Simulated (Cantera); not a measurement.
# Thermodynamics of hydrogen reduction and annealing atmospheres, feed Al2O3 + H2 + N2

Input: 1 mol Al2O3, 230 mol H2, 71 mol N2.

These are equilibrium values from Cantera (NASA tables, ideal gas, pure condensed phases), not measurements of a reactor. Candidate condensed phases: Al, AlN, Al2O3, H2O; 35 gas species. Mutual solubility and eutectic melting of coexisting phases are not modelled. Condensed phases not in the tables: aluminium oxynitride. Equilibrium is a limit: real reactors are often held back by kinetics, nucleation or transport.

Map the stable condensed phases over T = 1875, 1900, 1925, 1950, 1975, 2000, 2025, 2050, 2075, 2100 K and P in Pa = 10, 32, 100, 320, 1000, 3200, 10000, 32000, 100000, 320000, 1000000.


```
T in K \ P in Pa
              10      32     100     320    1000    3200   10000   32000  100000  320000 1000000
   2100        A       A       A       A       A       A       A       A       A       A       B
   2075        A       A       A       A       A       A       A       A       A       B       B
   2050        A       A       A       A       A       A       A       A       A       B       B
   2025        A       A       A       A       A       A       A       A       A       B       B
   2000        A       A       A       A       A       A       A       A       A       B       B
   1975        A       A       A       A       A       A       A       A       A       B       B
   1950        A       A       A       A       A       A       A       A       B       B       B
   1925        A       A       A       A       A       A       A       A       B       B       B
   1900        A       A       A       A       A       A       A       A       B       B       B
   1875        A       A       A       A       A       A       A       A       B       B       B
```
A: Al2O3; B: AlN + Al2O3.
